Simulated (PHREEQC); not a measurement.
Part of a PHREEQC output (ion-association model, phreeqc.dat) (species under 1e-09 mol/kgw left out):

```
Initial solution 1.

-----------------------------Solution composition------------------------------

	Elements           Molality       Moles

	C(4)              7.700e-03   7.700e-03
	F                 3.320e-02   3.320e-02
	Na                4.740e-02   4.740e-02
	Si                3.400e-07   3.400e-07

----------------------------Description of solution----------------------------

                                       pH  =   9.554      Charge balance
                                       pe  =   4.000
    Specific Conductance (µS/cm,  80°C)  = 9737
                        Density (g/cm³)  =   0.97394
                               Volume (L)  =   1.02902
                        Activity of water  =   0.999
                 Ionic strength (mol/kgw)  =   4.376e-02
                       Mass of water (kg)  =   1.000e+00
                 Total alkalinity (eq/kg)  =   1.420e-02
                       Total CO2 (mol/kg)  =   7.700e-03
                       Temperature (°C)  =  80.00
                  Electrical balance (eq)  =   6.984e-13
 Percent error, 100*(Cat-|An|)/(Cat+|An|)  =   0.00
                               Iterations  =   6
                                  Total H  = 1.110159e+02
                                  Total O  = 5.553047e+01

----------------------------Distribution of species----------------------------

                                               Log       Log       Log    mole V
   Species          Molality    Activity  Molality  Activity     Gamma  cm³/mol

   OH-             1.148e-03   9.210e-04    -2.940    -3.036    -0.096     -4.33
   H2O             5.551e+01   9.986e-01     1.744    -0.001     0.000     18.54
C(4)          7.700e-03
   NaCO3-          4.224e-03   3.423e-03    -2.374    -2.466    -0.091     -0.48
   HCO3-           2.318e-03   1.900e-03    -2.635    -2.721    -0.086     25.86
   CO3-2           1.129e-03   5.090e-04    -2.947    -3.293    -0.346     -8.14
   NaHCO3          2.823e-05   2.851e-05    -4.549    -4.545     0.004      1.80
   CO2             1.147e-06   1.158e-06    -5.941    -5.936     0.004     37.40
F             3.320e-02
   F-              3.268e-02   2.621e-02    -1.486    -1.581    -0.096     -2.40
   NaF             5.185e-04   5.237e-04    -3.285    -3.281     0.004      8.44
   HF              3.220e-08   3.253e-08    -7.492    -7.488     0.004     13.90
   HF2-            4.510e-09   3.655e-09    -8.346    -8.437    -0.091     22.55
Na            4.740e-02
   Na+             4.263e-02   3.472e-02    -1.370    -1.459    -0.089      0.33
   NaCO3-          4.224e-03   3.423e-03    -2.374    -2.466    -0.091     -0.48
   NaF             5.185e-04   5.237e-04    -3.285    -3.281     0.004      8.44
   NaHCO3          2.823e-05   2.851e-05    -4.549    -4.545     0.004      1.80
Si            3.400e-07
   H3SiO4-         2.450e-07   1.977e-07    -6.611    -6.704    -0.093     27.64
   H4SiO4          9.354e-08   9.449e-08    -7.029    -7.025     0.004     49.37
   H2SiO4-2        1.423e-09   6.419e-10    -8.847    -9.193    -0.346     (0)

------------------------------Saturation indices-------------------------------

  Phase               SI** log IAP   log K(353 K,   1 atm)

  Chalcedony       -4.01     -7.02   -3.01  SiO2
  CO2(g)           -4.04     -5.94   -1.90  CO2
  H2(g)           -27.33    -30.46   -3.13  H2
  H2O(g)           -0.33     -0.00    0.33  H2O
  O2(g)           -13.37    -16.48   -3.11  O2
  Quartz           -3.73     -7.02   -3.30  SiO2
  SiO2(a)          -4.69     -7.02   -2.33  SiO2

**For a gas, SI = log10(fugacity). Fugacity = pressure * phi / 1 atm.
  For ideal gases, phi = 1.
```

### Question
What share of the C does its main species hold, and what mean charge does dissolved C carry?

### Answer
NaCO3- holds 55 % of the C; over all its species the charge per C is -1.14.

Precipitation was switched off in this run. At this temperature some constants are extrapolated from 25 °C, and those without enthalpy data are left unchanged. SiF6-2 is the database's only silicon fluoride. Rows of some solids may be left out of the saturation table. The pe isn't typed and stays at its default of 4, so the indices of metals, sulfur and redox gases mean little. Solids whose constants lack an enthalpy keep their 25 °C log K in the table.
